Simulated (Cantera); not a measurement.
Input (Python, Cantera):

```python
import numpy as np
import cantera as ct

gas = ct.Solution("gri30.yaml")
gas.TPX = 473, 330000, {'C2H6': 1, 'O2': 4.55, 'N2': 23}
inlet = ct.Reservoir(gas, clone=True)
gas.equilibrate("HP")  # start burning
reactor = ct.IdealGasConstPressureReactor(gas, energy="on", clone=False)
exhaust = ct.Reservoir(gas, clone=True)
tau = [0.037, 0.015, 0.0061, 0.0025, 0.00099, 0.0004, 0.00016, 6.5e-05, 2.6e-05, 1.1e-05, 4.2e-06][0]
for a, b in ((inlet, reactor), (reactor, exhaust)):
    ct.MassFlowController(a, b, mdot=lambda t: reactor.mass / tau)
net = ct.ReactorNet([reactor])
show = ['C2H6', 'O2', 'C2H', 'C2H4', 'CH2O']

rows = []
print(f"{'tau/s':>10s}{'T/K':>9s}" + "".join(f"{s:>11s}" for s in show))
for tau in [0.037, 0.015, 0.0061, 0.0025, 0.00099, 0.0004, 0.00016, 6.5e-05, 2.6e-05, 1.1e-05, 4.2e-06]:
    net.initial_time = 0.0
    net.advance(30 * tau)
    before = gas.X
    net.advance(40 * tau)
    drift = np.max(np.abs(gas.X - before) / (gas.X + 1e-9))
    rows.append([gas.T, *gas[show].X, drift])
    print(f"{tau:10.3e}{gas.T:9.1f}" + "".join(f"{x:11.3e}" for x in gas[show].X))
```

Result:

```
     tau/s      T/K       C2H6         O2        C2H       C2H4       CH2O
 3.700e-02   1837.0  1.387e-06  3.620e-02  4.222e-09  4.435e-06  5.368e-07
 1.500e-02   1831.3  2.665e-06  3.638e-02  7.542e-09  7.948e-06  1.002e-06
 6.100e-03   1821.8  5.028e-06  3.671e-02  1.239e-08  1.340e-05  1.980e-06
 2.500e-03   1806.8  9.439e-06  3.733e-02  1.845e-08  2.120e-05  4.151e-06
 9.900e-04   1782.0  1.863e-05  3.849e-02  2.495e-08  3.234e-05  9.407e-06
 4.000e-04   1743.2  3.888e-05  4.059e-02  2.993e-08  4.870e-05  2.180e-05
 1.600e-04   1672.4  1.031e-04  4.533e-02  3.283e-08  9.130e-05  5.897e-05
 6.500e-05    473.0  3.503e-02  1.594e-01 -2.449e-45 -9.170e-17 -2.194e-17
 2.600e-05    473.0  3.503e-02  1.594e-01 -4.222e-56 -6.621e-20 -1.584e-20
 1.100e-05    473.0  3.503e-02  1.594e-01  1.122e-57 -4.182e-21 -1.001e-21
 4.200e-06    473.0  3.503e-02  1.594e-01  9.275e-61 -2.642e-22 -6.321e-23
```

Cantera simulation using GRI-Mech 3.0 (53 species, 325 reactions); the numbers are that mechanism's predictions, not measurements.
